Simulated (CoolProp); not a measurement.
The fluid at 375.64 K and 0.598 MPa is throttled through a valve to 0.101 MPa with no heat exchange. The same conditions are run with several fluids, on thermodynamics alone (safety and materials aside).

Values from CoolProp's reference Helmholtz-energy equation of state of each fluid (n-perfluoropentane: Gao 2022; R245fa: Akasaka 2015; chlorine: Thol 2021; R1234ze(E): Thol 2016; CHF3 (R23): Penoncello 2003).

### Question
Rank n-perfluoropentane, R245fa, chlorine, R1234ze(E), CHF3 (R23) by temperature change (K), highest first.

### Answer
CHF3 (R23) (-3.3), R1234ze(E) (-5.2), n-perfluoropentane (-6.4), R245fa (-7.1), chlorine (-8.6)

```csv
fluid,final density (kg/m³)
n-perfluoropentane,9.74
R245fa,4.49
chlorine,2.36
R1234ze(E),3.78
CHF3 (R23),2.29
```
